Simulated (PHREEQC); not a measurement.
Make-up at 70 °C: 0.00065 mol CaSO4, 0.00011 mol NaF, 6.1e-05 mol MgSO4 and 6.3e-05 mol KOH per kg of water. Closed to the air; pH follows from the charge balance.

Model: ion-association model, wateq4f.dat, run in PHREEQC.

Task: Give the saturation index SI = log(IAP/K) of Epsomite (MgSO4:7H2O), Gypsum (CaSO4:2H2O), before anything precipitates. Which could form?

Result: Epsomite -5.87; Gypsum -1.95. All of them are undersaturated. (pH 8.57.)

Constants without temperature data keep their 25 °C values here.

A positive SI says that a solid can form, not how fast.
